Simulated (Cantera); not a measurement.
Input: 1 mol C2H5OH, 0.043 mol H2O, 4.6 mol H2, at 135 Torr.

Cantera equilibrium calculation (NASA polynomials, part measured and part estimated; ideal gas, pure solids and liquids). Candidate condensed phases: C, C6H6, C7H8, C8H18, H2O; 110 gas species. Kinetics and transport are ignored. All values below are at 1648 K.

Base state: H2 0.879, CO 0.120, H 0.000197, CH4 0.000187, C2H2 (acetylene) 3.93e-5, H2O 1.24e-5 (mole fractions); condensed: C(graphite).

### Question
What changes in the equilibrium state with this change: C2H5OH replaced by acetone?

### Answer
```csv
species,before,after
H2,0.879,0.879
CO,0.120,0.120
H,0.000197,0.000197
H2O,1.24e-5,1.24e-5
C2H2 (acetylene),3.93e-5,3.93e-5
CH4,0.000187,0.000187
"C(graphite), mol",0.955,1.95
```
The feed counts by its element totals alone.
